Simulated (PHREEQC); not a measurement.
Solution (25 °C): 0.27 mol/kgw H3PO4, 0.00058 mol/kgw NaOH and 0.00026 mol/kgw NaCl. It is in equilibrium with CO2 at log p = 0 (atm). Otherwise closed; pH follows from the charge balance.

The numbers come from PHREEQC with the ion-association model, phreeqc.dat.

- pH: 1.40
- ionic strength: 0.0469 mol/kgw
- activity of water: 0.994
- specific conductance: 15400 µS/cm
- total alkalinity: -269 meq/kg

```json
[
 {"species": "H3PO4", "molality": "0.223", "activity": "0.226", "log γ": "0.005"},
 {"species": "H2PO4-", "molality": "0.0467", "activity": "0.0388", "log γ": "-0.080"},
 {"species": "H+", "molality": "0.0461", "activity": "0.0395", "log γ": "-0.067"},
 {"species": "CO2", "molality": "0.0335", "activity": "0.0338", "log γ": "0.005"},
 {"species": "Na+", "molality": "0.000840", "activity": "0.000696", "log γ": "-0.082"},
 {"species": "Cl-", "molality": "0.000260", "activity": "0.000213", "log γ": "-0.087"},
 {"species": "(CO2)2", "molality": "2.08e-5", "activity": "2.10e-5", "log γ": "0.005"}
]
```

No solid was allowed to form. Species that the database lacks are ignored.
